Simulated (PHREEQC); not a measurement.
KI is added in steps, without added water, to 1 kg of water holding 0.0018 mol NaAsO2, 0.022 mol HCl and 0.1 mol ZnSO4, at 25 °C. The system is closed to oxygen. No CO2 enters from the air. Solids allowed: Zincite(c), Zn4(OH)6SO4, Zn5(OH)8Cl2, Arsenolite, Halite, Mirabilite, Goslarite. Others were left out.

Base run: PHREEQC, ion-association model, wateq4f.dat. Each further column changes one thing. The table gives pH.

```tsv
KI added (mol)	base	NaAsO2 from 0.0018 to 0.018 mol/kgw	NaAsO2 left out	diluted 2-fold with water	no solid may form
0	2.10	2.83	2.06	2.33	2.10
0.045	2.10	2.82	2.06	2.33	2.10
0.0825	2.10	2.82	2.06	2.32	2.10
0.1275	2.09	2.82	2.05	2.32	2.09
0.1725	2.09	2.81	2.05	2.31	2.09
0.2175	2.09	2.81	2.05	2.31	2.09
0.255	2.08	2.81	2.04	2.31	2.08
0.3	2.08	2.80	2.04	2.30	2.08
```

 Solids allowed in the column 'NaAsO2 left out': Zincite(c), Zn4(OH)6SO4, Zn5(OH)8Cl2, Goslarite.
